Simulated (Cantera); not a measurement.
Dilute partial oxidation

An isothermal, constant-pressure homogeneous reactor starts with C2H4 : O2 : N2 = 0.0073 : 0.012 : 1 (molar parts), at 1298 K and 760 Torr.

Detailed kinetics in Cantera: GRI-Mech 3.0 (53 species, 325 reactions). GRI-Mech 3.0 was tuned for natural gas; its chemistry of ethylene as a main component is partial and can be far from experiment.

```tsv
t (s)	x C2H4	x O2	x NO	x H	x CO2
5.00e-5	0.00716	0.0118	<1e-12	1.20e-10	<1e-12
0.000148	0.00716	0.0118	<1e-12	5.82e-9	<1e-12
0.000439	0.00611	0.0109	4.03e-9	0.000134	2.49e-5
0.00130	0.00149	0.00482	9.04e-8	5.74e-5	0.000619
0.00385	0.000393	0.00224	1.21e-7	3.59e-5	0.00109
0.0114	0.000120	0.000951	1.20e-7	1.60e-5	0.00144
0.0338	5.55e-5	0.000388	9.42e-8	6.46e-6	0.00168
0.100	2.82e-5	0.000151	7.10e-8	2.53e-6	0.00186
0.296	1.42e-5	5.48e-5	5.68e-8	9.84e-7	0.00202
0.877	8.03e-6	1.79e-5	4.88e-8	3.82e-7	0.00217
2.60	6.02e-6	4.92e-6	4.34e-8	1.59e-7	0.00232
7.70	5.70e-6	7.69e-7	3.75e-8	9.27e-8	0.00252
22.8	5.97e-6	1.20e-8	2.74e-8	8.40e-8	0.00288
67.5	6.51e-6	<1e-12	1.08e-8	8.79e-8	0.00353
200	6.85e-6	<1e-12	8.17e-10	9.14e-8	0.00410
```
x: mole fraction; the columns are a selection and need not sum to one.

Equilibrium at this temperature and pressure: C2H4 <1e-12, O2 <1e-12, NO 4.94e-11, H 1.00e-7, CO2 0.00370 (gas phase only).
